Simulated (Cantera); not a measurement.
Cantera with NASA thermochemical tables; ideal gases at 1 bar, condensed phases pure. Values are per mole of reaction as written; species without (g) are pure solids or liquids, kept so even where they would boil at 1 bar.

Task: Between 1875 and 2275 K, where is each reaction favourable under standard conditions?
- 3 H2(g) + 2 NF3(g) + 2 B = 2 BN + 6 HF(g)

Result: 
- 3 H2(g) + 2 NF3(g) + 2 B = 2 BN + 6 HF(g): ΔG° is -2106 kJ at 1875 K and -2145 kJ at 2275 K; it stays negative (K > 1). ΔH° is -1931 kJ and ΔS° 94 J/K at 2275 K.
